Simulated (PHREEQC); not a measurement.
A made-up water analysis in mmol/kgw, 25 °C, pH 2.04, pe 8.5: Na 76.6; K 0.0343; Ca 0.47; Mg 6.75; Cl 9.1; S(6) 60.4; Br 0.0111; Al 6.35; Zn 0.189; Fe(3) 0.0358; Sr 0.212; Pb 1.7.

Cl is adjusted to close the charge balance.
Valence states are taken as typed.

The numbers come from PHREEQC with the ion-association model, wateq4f.dat.

Each row changes one thing in this solution. No solid was allowed to form.

```json
[
 {"case": "as made", "ionic strength (mol/kgw)": "0.138", "Na+ (mol/kgw)": "0.0727", "SO4-2 (mol/kgw)": "0.0319", "HSO4- (mol/kgw)": "0.0125", "Mg+2 (mol/kgw)": "0.00354", "Al+3 (mol/kgw)": "0.000622", "SI of Goethite (FeOOH)": "+0.36", "SI of Gypsum (CaSO4:2H2O)": "-1.42"},
 {"case": "temperature from 25 to 55 °C at the same typed pH", "ionic strength (mol/kgw)": "0.130", "Na+ (mol/kgw)": "0.0731", "SO4-2 (mol/kgw)": "…", "HSO4- (mol/kgw)": "0.0197", "Mg+2 (mol/kgw)": "0.00289", "Al+3 (mol/kgw)": "…", "SI of Goethite (FeOOH)": "+1.18", "SI of Gypsum (CaSO4:2H2O)": "-1.50"},
 {"case": "all concentrations times 3 at the same typed pH", "ionic strength (mol/kgw)": "0.360", "Na+ (mol/kgw)": "0.208", "SO4-2 (mol/kgw)": "0.0888", "HSO4- (mol/kgw)": "0.0268", "Mg+2 (mol/kgw)": "0.00853", "Al+3 (mol/kgw)": "0.00111", "SI of Goethite (FeOOH)": "+0.44", "SI of Gypsum (CaSO4:2H2O)": "-0.85"}
]
```

Q: Some entries are withheld; supply them.

A: 
- temperature from 25 to 55 °C at the same typed pH, SO4-2 (mol/kgw): 0.0250
- temperature from 25 to 55 °C at the same typed pH, Al+3 (mol/kgw): 0.000633

Some of these states are supersaturated (in Anglesite, Celestite, for instance). Constants without temperature data keep their 25 °C values here.
